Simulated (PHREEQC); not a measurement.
PHREEQC input (ion-association model, phreeqc.dat):

```
SOLUTION 1
  temp 25
  units mol/kgw
  pH 7 charge
  S(6) 0.045
  Zn 0.045
  B 0.021
  Cl 0.00067
END
```

Output (species under 1e-10 mol/kgw left out):

```
Initial solution 1.

-----------------------------Solution composition------------------------------

	Elements           Molality       Moles

	B                 2.100e-02   2.100e-02
	Cl                6.700e-04   6.700e-04
	S(6)              4.500e-02   4.500e-02
	Zn                4.500e-02   4.500e-02

----------------------------Description of solution----------------------------

                                       pH  =   3.518      Charge balance
                                       pe  =   4.000
    Specific Conductance (µS/cm,  25°C)  = 4408
                        Density (g/cm³)  =   1.00470
                               Volume (L)  =   1.00387
                        Activity of water  =   0.998
                 Ionic strength (mol/kgw)  =   9.920e-02
                       Mass of water (kg)  =   1.000e+00
                 Total alkalinity (eq/kg)  =  -6.700e-04
                       Temperature (°C)  =  25.00
                  Electrical balance (eq)  =  -4.616e-14
 Percent error, 100*(Cat-|An|)/(Cat+|An|)  =  -0.00
                               Iterations  =  13
                                  Total H  = 1.110761e+02
                                  Total O  = 5.574922e+01

----------------------------Distribution of species----------------------------

                                               Log       Log       Log    mole V
   Species          Molality    Activity  Molality  Activity     Gamma  cm³/mol

   H+              3.677e-04   3.036e-04    -3.435    -3.518    -0.083      0.00
   H2O             5.551e+01   9.985e-01     1.744    -0.001     0.000     18.07
B             2.100e-02
   H3BO3           2.100e-02   2.149e-02    -1.678    -1.668     0.010     39.23
   H2BO3-          5.210e-08   4.073e-08    -7.283    -7.390    -0.107     (0)
Cl            6.700e-04
   Cl-             6.536e-04   5.014e-04    -3.185    -3.300    -0.115     18.34
   ZnCl+           1.638e-05   1.261e-05    -4.786    -4.899    -0.114    -14.07
   ZnCl2           6.472e-09   6.622e-09    -8.189    -8.179     0.010    102.03
   ZnOHCl          4.988e-10   5.103e-10    -9.302    -9.292     0.010     (0)
S(6)          4.500e-02
   SO4-2           2.143e-02   8.009e-03    -1.669    -2.096    -0.427     15.58
   ZnSO4           1.715e-02   1.754e-02    -1.766    -1.756     0.010     21.71
   Zn(SO4)2-2      3.060e-03   1.142e-03    -2.514    -2.942    -0.428    -11.33
   HSO4-           3.024e-04   2.364e-04    -3.519    -3.626    -0.107     40.54
Zn            4.500e-02
   Zn+2            2.478e-02   9.344e-03    -1.606    -2.029    -0.423    -24.68
   ZnSO4           1.715e-02   1.754e-02    -1.766    -1.756     0.010     21.71
   Zn(SO4)2-2      3.060e-03   1.142e-03    -2.514    -2.942    -0.428    -11.33
   ZnCl+           1.638e-05   1.261e-05    -4.786    -4.899    -0.114    -14.07
   ZnOH+           4.311e-08   3.370e-08    -7.365    -7.472    -0.107     (0)
   ZnCl2           6.472e-09   6.622e-09    -8.189    -8.179     0.010    102.03
   ZnOHCl          4.988e-10   5.103e-10    -9.302    -9.292     0.010     (0)

------------------------------Saturation indices-------------------------------

  Phase               SI** log IAP   log K(298 K,   1 atm)

  H2(g)           -15.08    -18.19   -3.10  H2
  H2O(g)           -1.50     -0.00    1.50  H2O
  O2(g)           -53.12    -56.01   -2.89  O2
  Zn(OH)2(e)       -6.50      5.00   11.50  Zn(OH)2

**For a gas, SI = log10(fugacity). Fugacity = pressure * phi / 1 atm.
  For ideal gases, phi = 1.
```

Precipitation was switched off in this run. Complexes and solids missing from the database can't appear. Rows of some solids may be left out of the saturation table. The pe isn't typed and stays at its default of 4, so the indices of metals, sulfur and redox gases mean little. The printed conductance leaves out ions that have no diffusion coefficient in the database.
